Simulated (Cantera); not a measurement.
Cantera run:

```python
import numpy as np
import cantera as ct

gas_names = """
    N2 N2O Ca
""".split()
cond_names = """
    CaO(s) CaO(L)
""".split()


# ... load() reads the species with a 1 bar reference pressure and builds the phases ...
species = {s.name: s for s in load("nasa_gas.yaml", gas_names) + load("nasa_condensed.yaml", cond_names)}
# Each term lists the table entries of one substance; the one whose range holds T is used.
reactions = {
    'CaO + N2(g) = N2O(g) + Ca(g)':
        [(-1, ['CaO(s)', 'CaO(L)']), (-1, ['N2']), (1, ['N2O']), (1, ['Ca'])],
}


def pick(names, T):
    return next(species[n] for n in names if species[n].thermo.min_temp <= T <= species[n].thermo.max_temp)


results = []
for label, terms in reactions.items():
    print(label)
    print("     T/K   dH/kJ  dS/(J/K)   dG/kJ   log10 K")
    for T in [1023, 1048, 1073, 1098, 1123, 1148, 1173]:
        used = [(nu, pick(names, T)) for nu, names in terms]
        dH = sum(nu * s.thermo.h(T) for nu, s in used) / 1e6
        dS = sum(nu * s.thermo.s(T) for nu, s in used) / 1e3
        dG = dH - T * dS / 1e3
        logK = -dG * 1e6 / (ct.gas_constant * T * np.log(10))
        results.append((label, T, dH, dS, dG, logK, [s.name for _, s in used]))
        print(f"{T:8g} {dH:8.1f} {dS:8.1f} {dG:8.1f} {logK:8.2f}")
```

Result:

```
CaO + N2(g) = N2O(g) + Ca(g)
     T/K   dH/kJ  dS/(J/K)   dG/kJ   log10 K
    1023    886.4    130.9    752.4   -38.42
    1048    886.1    130.7    749.2   -37.34
    1073    885.8    130.4    745.9   -36.31
    1098    885.6    130.2    742.6   -35.33
    1123    885.3    129.9    739.4   -34.39
    1148    885.0    129.7    736.1   -33.49
    1173    884.8    129.5    732.9   -32.64
```

Source: NASA polynomial tables (part measured, part estimated), evaluated in Cantera. Condensed species are held in their standard states even where they would react or evaporate.
